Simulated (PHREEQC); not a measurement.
Part of a PHREEQC output (ion-association model, phreeqc.dat) (species under 1e-09 mol/kgw left out):

```
Initial solution 1.

-----------------------------Solution composition------------------------------

	Elements           Molality       Moles

	Ca                6.300e-05   6.300e-05
	Cl                7.400e-04   7.400e-04
	Na                7.920e-04   7.920e-04
	P                 2.600e-05   2.600e-05
	S(6)              6.300e-05   6.300e-05

----------------------------Description of solution----------------------------

                                       pH  =   7.709      Charge balance
                                       pe  =   4.000
    Specific Conductance (µS/cm,  58°C)  = 209
                        Density (g/cm³)  =   0.98425
                               Volume (L)  =   1.01606
                        Activity of water  =   1.000
                 Ionic strength (mol/kgw)  =   1.058e-03
                       Mass of water (kg)  =   1.000e+00
                 Total alkalinity (eq/kg)  =   2.600e-05
                       Temperature (°C)  =  58.00
                  Electrical balance (eq)  =   5.411e-12
 Percent error, 100*(Cat-|An|)/(Cat+|An|)  =   0.00
                               Iterations  =   7
                                  Total H  = 1.110125e+02
                                  Total O  = 5.550658e+01

----------------------------Distribution of species----------------------------

                                               Log       Log       Log    mole V
   Species          Molality    Activity  Molality  Activity     Gamma  cm³/mol

   OH-             4.612e-06   4.434e-06    -5.336    -5.353    -0.017     -3.91
   H+              2.026e-08   1.952e-08    -7.693    -7.709    -0.016      0.00
   H2O             5.551e+01   1.000e+00     1.744    -0.000     0.000     18.31
Ca            6.300e-05
   Ca+2            6.131e-05   5.256e-05    -4.212    -4.279    -0.067    -18.33
   CaHPO4          8.657e-07   8.659e-07    -6.063    -6.063     0.000     (0)
   CaSO4           6.215e-07   6.217e-07    -6.207    -6.206     0.000      8.34
   CaPO4-          1.910e-07   1.837e-07    -6.719    -6.736    -0.017     (0)
   CaH2PO4+        1.137e-08   1.094e-08    -7.944    -7.961    -0.017     (0)
Cl            7.400e-04
   Cl-             7.400e-04   7.116e-04    -3.131    -3.148    -0.017     18.10
Na            7.920e-04
   Na+             7.917e-04   7.616e-04    -3.101    -3.118    -0.017     -0.32
   NaSO4-          2.549e-07   2.453e-07    -6.594    -6.610    -0.017     11.60
   NaHPO4-         2.662e-08   2.562e-08    -7.575    -7.591    -0.017     32.62
P             2.600e-05
   HPO4-2          2.013e-05   1.725e-05    -4.696    -4.763    -0.067      4.84
   H2PO4-          4.772e-06   4.592e-06    -5.321    -5.338    -0.017     32.25
   CaHPO4          8.657e-07   8.659e-07    -6.063    -6.063     0.000     (0)
   CaPO4-          1.910e-07   1.837e-07    -6.719    -6.736    -0.017     (0)
   NaHPO4-         2.662e-08   2.562e-08    -7.575    -7.591    -0.017     32.62
   CaH2PO4+        1.137e-08   1.094e-08    -7.944    -7.961    -0.017     (0)
   PO4-3           1.025e-09   7.214e-10    -8.989    -9.142    -0.152    -27.15
S(6)          6.300e-05
   SO4-2           6.212e-05   5.323e-05    -4.207    -4.274    -0.067     16.04
   CaSO4           6.215e-07   6.217e-07    -6.207    -6.206     0.000      8.34
   NaSO4-          2.549e-07   2.453e-07    -6.594    -6.610    -0.017     11.60

------------------------------Saturation indices-------------------------------

  Phase               SI** log IAP   log K(331 K,   1 atm)

  Gypsum           -3.91     -8.55   -4.65  CaSO4:2H2O
  H2(g)           -23.56    -26.70   -3.14  H2
  H2O(g)           -0.75     -0.00    0.75  H2O
  Halite           -7.86     -6.27    1.59  NaCl
  Hydroxyapatite    1.21     -4.85   -6.06  Ca5(PO4)3OH
  O2(g)           -26.34    -29.40   -3.06  O2

**For a gas, SI = log10(fugacity). Fugacity = pressure * phi / 1 atm.
  For ideal gases, phi = 1.
```

Task: What share of the P does its main species hold, and what mean charge does dissolved P carry?

Result: HPO4-2 holds 77 % of the P; over all its species the charge per P is -1.74.

Precipitation was switched off in this run. Saturation is exceeded, for instance for Hydroxyapatite; the values hold only as long as no solid forms. Constants without temperature data keep their 25 °C values here. Rows of some solids may be left out of the saturation table. The pe isn't typed and stays at its default of 4, so the indices of metals, sulfur and redox gases mean little. Solids whose constants lack an enthalpy keep their 25 °C log K in the table.
